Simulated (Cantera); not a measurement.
Cantera with NASA thermochemical tables; ideal gases at 1 bar, condensed phases pure. Values are per mole of reaction as written; species without (g) are pure solids or liquids, kept so even where they would boil at 1 bar. VN, VO: taken at fixed stoichiometry.

Between 1625 and 2075 K, where is each reaction favourable under standard conditions?
- N2O(g) + 3 VO → 3 V + 2 NO2(g)
- N(g) + 2 V2O3 → 3 VO2(g) + VN


- N2O(g) + 3 VO → 3 V + 2 NO2(g): ΔG° is 957 kJ at 1625 K and 885 kJ at 2075 K; it stays positive (K < 1). ΔH° is 1045 kJ and ΔS° 77 J/K at 2075 K.
- N(g) + 2 V2O3 → 3 VO2(g) + VN: ΔG° is 366 kJ at 1625 K and 212 kJ at 2075 K; it stays positive (K < 1). ΔH° is 893 kJ and ΔS° 328 J/K at 2075 K.
